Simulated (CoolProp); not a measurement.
A single-stage vapour-compression cycle with CHF3 (R23): evaporating at 230.15 K (dew point), condensing at 262.15 K (bubble point), superheat 2 K, subcooling 2 K, compressor efficiency 0.6, no pressure losses. Each further row changes one setting.

Model: reference Helmholtz-energy equation of state, Penoncello 2003, in CoolProp.

| case | cooling COP | pressure ratio | discharge temperature (K) | refrigerating effect (kJ/kg) | volumetric capacity (kJ/m³) |
|---|---|---|---|---|---|
| as stated | (withheld) | 2.90 | 305.1 | 161 | 4240 |
| evaporating temperature 235.15 K | (withheld) | (withheld) | 297.1 | 162 | 5140 |
| condensing temperature 257.15 K | 4.32 | 2.50 | 294.3 | 169 | 4450 |
| subcooling 7 K | 3.68 | 2.90 | 305.1 | 169 | 4450 |
| superheat 12 K | 3.45 | 2.90 | 318.3 | 169 | 4180 |
| compressor efficiency 0.5 | 2.92 | 2.90 | 315.2 | 161 | 4240 |

Q: What belongs in the gaps?

A: 
- as stated, cooling COP: 3.51
- evaporating temperature 235.15 K, cooling COP: 4.35
- evaporating temperature 235.15 K, pressure ratio: 2.41
